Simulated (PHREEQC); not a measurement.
Part of a PHREEQC output (ion-association model, phreeqc.dat) (species under 1e-09 mol/kgw left out):

```
Initial solution 1.

-----------------------------Solution composition------------------------------

	Elements           Molality       Moles

	Cl                2.300e-04   2.300e-04
	F                 6.650e-02   6.650e-02
	N(-3)             1.500e-03   1.500e-03
	Si                1.900e-04   1.900e-04

----------------------------Description of solution----------------------------

                                       pH  =   2.194      Charge balance
                                       pe  =   4.000
    Specific Conductance (µS/cm,  25°C)  = 2732
                        Density (g/cm³)  =   0.99765
                               Volume (L)  =   1.00373
                        Activity of water  =   0.999
                 Ionic strength (mol/kgw)  =   8.660e-03
                       Mass of water (kg)  =   1.000e+00
                 Total alkalinity (eq/kg)  =  -6.523e-02
                       Temperature (°C)  =  25.00
                  Electrical balance (eq)  =  -4.705e-14
 Percent error, 100*(Cat-|An|)/(Cat+|An|)  =  -0.00
                               Iterations  =  14
                                  Total H  = 1.110829e+02
                                  Total O  = 5.550622e+01

----------------------------Distribution of species----------------------------

                                               Log       Log       Log    mole V
   Species          Molality    Activity  Molality  Activity     Gamma  cm³/mol

   H+              6.970e-03   6.398e-03    -2.157    -2.194    -0.037      0.00
   H2O             5.551e+01   9.988e-01     1.744    -0.001     0.000     18.07
Cl            2.300e-04
   Cl-             2.300e-04   2.085e-04    -3.638    -3.681    -0.043     18.13
F             6.650e-02
   HF              5.611e-02   5.622e-02    -1.251    -1.250     0.001     12.50
   F-              6.467e-03   5.859e-03    -2.189    -2.232    -0.043     -1.26
   HF2-            1.393e-03   1.264e-03    -2.856    -2.898    -0.042     22.12
   SiF6-2          1.900e-04   1.300e-04    -3.721    -3.886    -0.165     42.80
N(-3)         1.500e-03
   NH4+            1.500e-03   1.355e-03    -2.824    -2.868    -0.044     18.02
Si            1.900e-04
   SiF6-2          1.900e-04   1.300e-04    -3.721    -3.886    -0.165     42.80

------------------------------Saturation indices-------------------------------

  Phase               SI** log IAP   log K(298 K,   1 atm)

  Chalcedony       -8.35    -11.90   -3.55  SiO2
  H2(g)           -12.44    -15.54   -3.10  H2
  H2O(g)           -1.50     -0.00    1.50  H2O
  NH3(g)          -11.71     -9.92    1.80  NH3
  O2(g)           -58.41    -61.31   -2.89  O2
  Quartz           -7.92    -11.90   -3.98  SiO2
  SiO2(a)          -9.19    -11.90   -2.71  SiO2

**For a gas, SI = log10(fugacity). Fugacity = pressure * phi / 1 atm.
  For ideal gases, phi = 1.
```

What share of the F does its main species hold, and what mean charge does dissolved F carry?

HF holds 84 % of the F; over all its species the charge per F is -0.12.

No solid was allowed to form. Complexes and solids missing from the database can't appear. SiF6-2 is the database's only silicon fluoride. Rows of some solids may be left out of the saturation table. The pe isn't typed and stays at its default of 4, so the indices of metals, sulfur and redox gases mean little. The printed conductance leaves out ions that have no diffusion coefficient in the database.
